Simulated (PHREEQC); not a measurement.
PHREEQC input (Pitzer model, pitzer.dat):

```
SOLUTION 1
  temp 25
  units mol/kgw
  pH 7 charge
  Cl 3.489
  Li 3.4
  K 0.089
  Si 9.9e-05
END
```

Output:

```
Initial solution 1.

-----------------------------Solution composition------------------------------

	Elements           Molality       Moles

	Cl                3.489e+00   3.489e+00
	K                 8.900e-02   8.900e-02
	Li                3.400e+00   3.400e+00
	Si                9.900e-05   9.900e-05

----------------------------Description of solution----------------------------

                                       pH  =   6.019      Charge balance
                                       pe  =   4.000
    Specific Conductance (µS/cm,  25°C)  = 174638
                        Density (g/cm³)  =   1.07306
                               Volume (L)  =   1.07243
                        Activity of water  =   0.843
                 Ionic strength (mol/kgw)  =   3.489e+00
                       Mass of water (kg)  =   1.000e+00
                 Total alkalinity (eq/kg)  =   1.887e-16
                       Temperature (°C)  =  25.00
                  Electrical balance (eq)  =   1.561e-10
 Percent error, 100*(Cat-|An|)/(Cat+|An|)  =   0.00
                               Iterations  =  15
                         Gamma iterations  =   6
                      Osmotic coefficient  =   1.35440
                         Density of water  =   0.99704
                                  Total H  = 1.110128e+02
                                  Total O  = 5.550661e+01

----------------------------Distribution of species----------------------------

                                                    MacInnes  MacInnes
                                MacInnes       Log       Log       Log    mole V
   Species          Molality    Activity  Molality  Activity     Gamma  cm³/mol

   H+              2.775e-07   9.577e-07    -6.557    -6.019     0.538      0.00
   OH-             6.529e-08   8.914e-09    -7.185    -8.050    -0.865      1.43
   H2O             5.551e+01   8.434e-01     1.744    -0.074     0.000     18.07
Cl            3.489e+00
   Cl-             3.489e+00   1.998e+00     0.543     0.301    -0.242     19.66
K             8.900e-02
   K+              8.900e-02   1.143e-01    -1.051    -0.942     0.109     11.02
Li            3.400e+00
   Li+             3.400e+00   1.012e+01     0.531     1.005     0.474     -0.03
Si            9.900e-05
   H4SiO4          9.879e-05   2.071e-04    -4.005    -3.684     0.322     52.08
   H3SiO4-         2.122e-07   3.189e-08    -6.673    -7.496    -0.823     29.71
   H2SiO4-2        1.572e-12   2.265e-15   -11.804   -14.645    -2.841     (0)

------------------------------Saturation indices-------------------------------

  Phase               SI** log IAP   log K(298 K,   1 atm)

  Chalcedony        0.01     -3.54   -3.55  SiO2
  H2O(g)           -1.58     -0.07    1.50  H2O
  Quartz            0.44     -3.54   -3.98  SiO2
  SiO2(a)          -0.87     -3.54   -2.66  SiO2
  Sylvite          -1.54     -0.64    0.90  KCl

**For a gas, SI = log10(fugacity). Fugacity = pressure * phi / 1 atm.
  For ideal gases, phi = 1.
```

This is a speciation only: nothing precipitates in the calculation. Species that the database lacks are ignored. In brines, pH and single-ion activities rest on the MacInnes convention. Rows of some solids may be left out of the saturation table. The pe isn't typed and stays at its default of 4, so the indices of metals, sulfur and redox gases mean little.
